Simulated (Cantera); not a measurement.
Input: 1 mol acetone, 0.041 mol NH₃, held at 33.0 bar.

Equilibrium computed with Cantera from the NASA thermochemical tables; the gas is ideal and each condensed phase is pure. Candidate condensed phases: C, C₆H₆, C₇H₈, C₈H₁₈, H₂O; 136 gas species. The feed counts by its element totals alone. The ideal-gas law is rough above about 30 bar. Equilibrium is a limit: real reactors are often held back by kinetics, nucleation or transport. All values below are at 2450 °C.

Base state: H₂ 0.718, CO 0.244, C₂H₂ (acetylene) 0.0184, H 0.00913, HCN 0.00476, N₂ 0.00227, CH₄ 0.00184, HNC 0.000705 (mole fractions); condensed: C(graphite).

Task: What changes in the equilibrium state with this change: pressure from 33.0 bar to 73.0 Pa?

Result: 
```tsv
species	before	after
H	0.00913	0.719
CO	0.244	0.151
H₂	0.718	0.0985
C₃	3.61e-7	0.0163
C₂H₂ (acetylene)	0.0184	0.00252
CH₄	0.00184	<1e-9
C₂H₄	0.000153	<1e-9
H₂O	8.50e-5	<1e-9
C(graphite), mol	1.81	1.55
```
